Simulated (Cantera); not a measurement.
What does this Cantera script print?

```python
import numpy as np
import cantera as ct

gas_names = """
    N2O Si NO O3 SiO
""".split()
cond_names = """
    Si2N2O(s) Si(cr) Si(L) Si3N4(a)
""".split()


# ... load() reads the species with a 1 bar reference pressure and builds the phases ...
species = {s.name: s for s in load("nasa_gas.yaml", gas_names) + load("nasa_condensed.yaml", cond_names)}
# Each term lists the table entries of one substance; the one whose range holds T is used.
reactions = {
    'Si2N2O = N2O(g) + 2 Si':
        [(-1, ['Si2N2O(s)']), (1, ['N2O']), (2, ['Si(cr)', 'Si(L)'])],
    '3 Si(g) + 4 N2O(g) = 4 NO(g) + Si3N4':
        [(-3, ['Si']), (-4, ['N2O']), (4, ['NO']), (1, ['Si3N4(a)'])],
    '3 Si2N2O + 2 O3(g) = 6 SiO(g) + 3 N2O(g)':
        [(-3, ['Si2N2O(s)']), (-2, ['O3']), (6, ['SiO']), (3, ['N2O'])],
}


def pick(names, T):
    return next(species[n] for n in names if species[n].thermo.min_temp <= T <= species[n].thermo.max_temp)


results = []
for label, terms in reactions.items():
    print(label)
    print("     T/K   dH/kJ  dS/(J/K)   dG/kJ   log10 K")
    for T in [300, 1075, 1125, 1175, 1225, 1275, 1325]:
        used = [(nu, pick(names, T)) for nu, names in terms]
        dH = sum(nu * s.thermo.h(T) for nu, s in used) / 1e6
        dS = sum(nu * s.thermo.s(T) for nu, s in used) / 1e3
        dG = dH - T * dS / 1e3
        logK = -dG * 1e6 / (ct.gas_constant * T * np.log(10))
        results.append((label, T, dH, dS, dG, logK, [s.name for _, s in used]))
        print(f"{T:8g} {dH:8.1f} {dS:8.1f} {dG:8.1f} {logK:8.2f}")
```

Output:

```
Si2N2O = N2O(g) + 2 Si
     T/K   dH/kJ  dS/(J/K)   dG/kJ   log10 K
     300   1029.1    211.6    965.6  -168.12
    1075   1023.3    204.4    803.6   -39.05
    1125   1022.7    203.9    793.4   -36.84
    1175   1022.2    203.4    783.2   -34.82
    1225   1021.7    203.0    773.0   -32.96
    1275   1021.1    202.5    762.9   -31.25
    1325   1020.6    202.1    752.8   -29.68
3 Si(g) + 4 N2O(g) = 4 NO(g) + Si3N4
     T/K   dH/kJ  dS/(J/K)   dG/kJ   log10 K
     300  -2056.1   -428.0  -1927.7   335.63
    1075  -2054.9   -428.4  -1594.4    77.47
    1125  -2054.3   -427.8  -1573.0    73.03
    1175  -2053.5   -427.2  -1551.6    68.97
    1225  -2052.7   -426.5  -1530.2    65.25
    1275  -2051.8   -425.8  -1508.9    61.82
    1325  -2050.8   -425.0  -1487.7    58.65
3 Si2N2O + 2 O3(g) = 6 SiO(g) + 3 N2O(g)
     T/K   dH/kJ  dS/(J/K)   dG/kJ   log10 K
     300   2201.1   1313.4   1807.1  -314.64
    1075   2147.2   1236.2    818.4   -39.76
    1125   2142.8   1232.1    756.7   -35.13
    1175   2138.3   1228.2    695.2   -30.90
    1225   2133.7   1224.4    633.8   -27.03
    1275   2129.1   1220.7    572.7   -23.46
    1325   2124.5   1217.1    511.8   -20.17
```

Cantera with NASA thermochemical tables; ideal gases at 1 bar, condensed phases pure. Condensed species are held in their standard states even where they would react or evaporate.
